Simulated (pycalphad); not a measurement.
Computed with pycalphad from the COST 507 light-alloy database (1999), at 1 atm. The database dates from 1999; later assessments differ in places, in temperatures and in the compounds included. Phase fractions are per mole of atoms.

**Question.** Give the equilibrium state of Al-33.75N (at.%) at 1100 K.

**Answer.** ALN, fraction 0.675, with 50.0 N at.%; liquid, fraction 0.325, with 0.04 N at.%.

**Question.** Give the equilibrium state of Al-33.75N (at.%) at 650 K.

**Answer.** 
```
T = 650.00 K, P = 101325 Pa, N = 1 mol of atoms
G = -120905 J/mol, H = -99580 J/mol, S = 32.81 J/(mol K)  (SER reference)
chemical potentials (J/mol): Al -22376, N -314314
phase             fraction      x(Al)       x(N)
ALN                 0.6750     0.5000     0.5000
FCC_A1              0.3250     1.0000      1e-14
```

Database names, with the compositions (at.%) that they take in these runs: ALN: Al 50 N 50. FCC_A1 is fcc.
